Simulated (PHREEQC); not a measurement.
Part of a PHREEQC output (ion-association model, wateq4f.dat) (species under 1e-09 mol/kgw left out):

```
Initial solution 1.

-----------------------------Solution composition------------------------------

	Elements           Molality       Moles

	Mg                3.600e-03   3.600e-03
	N(5)              5.800e-03   5.800e-03
	Na                1.560e-05   1.560e-05
	Pb                2.900e-03   2.900e-03
	S(6)              3.608e-03   3.608e-03

----------------------------Description of solution----------------------------

                                       pH  =   5.367      Charge balance
                                       pe  =   4.000
                        Activity of water  =   1.000
                 Ionic strength (mol/kgw)  =   1.542e-02
                       Mass of water (kg)  =   1.000e+00
                 Total alkalinity (eq/kg)  =  -3.619e-18
                       Temperature (°C)  =  85.00
                  Electrical balance (eq)  =   1.041e-16
 Percent error, 100*(Cat-|An|)/(Cat+|An|)  =   0.00
                               Iterations  =  10
                                  Total H  = 1.110124e+02
                                  Total O  = 5.553805e+01

----------------------------Distribution of species----------------------------

                                               Log       Log       Log    mole V
   Species          Molality    Activity  Molality  Activity     Gamma  cm³/mol

   H+              4.839e-06   4.292e-06    -5.315    -5.367    -0.052      0.00
   OH-             8.142e-08   7.050e-08    -7.089    -7.152    -0.063     (0)
   H2O             5.551e+01   9.998e-01     1.744    -0.000     0.000     18.60
Mg            3.600e-03
   Mg+2            2.405e-03   1.416e-03    -2.619    -2.849    -0.230     (0)
   MgSO4           1.195e-03   1.199e-03    -2.923    -2.921     0.002     (0)
   MgOH+           1.240e-07   1.089e-07    -6.907    -6.963    -0.056     (0)
N(5)          5.800e-03
   NO3-            5.699e-03   4.921e-03    -2.244    -2.308    -0.064     (0)
   PbNO3+          1.008e-04   8.756e-05    -3.997    -4.058    -0.061     (0)
Na            1.560e-05
   Na+             1.549e-05   1.349e-05    -4.810    -4.870    -0.060     (0)
   NaSO4-          1.059e-07   9.259e-08    -6.975    -7.033    -0.058     (0)
Pb            2.900e-03
   Pb+2            2.113e-03   1.203e-03    -2.675    -2.920    -0.245     (0)
   PbSO4           6.726e-04   6.750e-04    -3.172    -3.171     0.002     (0)
   PbNO3+          1.008e-04   8.756e-05    -3.997    -4.058    -0.061     (0)
   PbOH+           6.289e-06   5.463e-06    -5.201    -5.263    -0.061     (0)
   Pb(SO4)2-2      6.210e-06   3.535e-06    -5.207    -5.452    -0.245     (0)
   Pb2OH+3         5.226e-07   1.471e-07    -6.282    -6.832    -0.551     (0)
   Pb3(OH)4+2      2.129e-08   1.212e-08    -7.672    -7.916    -0.245     (0)
S(6)          3.608e-03
   SO4-2           1.725e-03   9.980e-04    -2.763    -3.001    -0.238     (0)
   MgSO4           1.195e-03   1.199e-03    -2.923    -2.921     0.002     (0)
   PbSO4           6.726e-04   6.750e-04    -3.172    -3.171     0.002     (0)
   Pb(SO4)2-2      6.210e-06   3.535e-06    -5.207    -5.452    -0.245     (0)
   HSO4-           2.265e-06   1.971e-06    -5.645    -5.705    -0.060     (0)
   NaSO4-          1.059e-07   9.259e-08    -6.975    -7.033    -0.058     (0)

------------------------------Saturation indices-------------------------------

  Phase               SI** log IAP   log K(358 K,   1 atm)

  Anglesite         1.61     -5.92   -7.53  PbSO4
  Brucite          -5.63      7.89   13.51  Mg(OH)2
  Epsomite         -4.06     -5.85   -1.79  MgSO4:7H2O
  H2(g)           -18.73    -22.10   -3.37  H2
  H2O(g)           -0.22     -0.00    0.22  H2O
  Larnakite         2.96      1.89   -1.07  PbO:PbSO4
  Litharge         -2.89      7.81   10.71  PbO
  Massicot         -3.03      7.81   10.85  PbO
  Minium          -18.89     42.18   61.07  Pb3O4
  Mirabilite      -13.96    -12.74    1.22  Na2SO4:10H2O
  O2(g)           -28.95    -32.06   -3.11  O2
  Pb(OH)2           1.38      7.81    6.43  Pb(OH)2
  Pb2O(OH)2       -10.57     15.63   26.20  PbO:Pb(OH)2
  Pb2O3           -26.68     34.36   61.04  Pb2O3
  Pb3O2SO4          1.86      9.71    7.85  PbSO4:2PbO
  Pb4(OH)6SO4      -3.58     17.52   21.10  Pb4(OH)6SO4
  Pb4O3SO4         -0.27     17.52   17.79  PbSO4:3PbO
  PbMetal         -15.24    -10.92    4.32  Pb
  PbO:0.3H2O       -5.17      7.81   12.98  PbO:0.33H2O
  Plattnerite     -14.07     26.55   40.61  PbO2
  Thenardite      -12.49    -12.74   -0.25  Na2SO4

**For a gas, SI = log10(fugacity). Fugacity = pressure * phi / 1 atm.
  For ideal gases, phi = 1.
```

What share of the N does its main species hold, and what mean charge does dissolved N carry?

NO3- holds 98 % of the N; over all its species the charge per N is -0.97.

Precipitation was switched off in this run. Saturation is exceeded, for instance for Larnakite, Pb(OH)2; the values hold only as long as no solid forms. Complexes and solids missing from the database can't appear. At this temperature some constants are extrapolated from 25 °C, and those without enthalpy data are left unchanged. Rows of some solids may be left out of the saturation table. The pe isn't typed and stays at its default of 4, so the indices of metals, sulfur and redox gases mean little. Solids whose constants lack an enthalpy keep their 25 °C log K in the table.
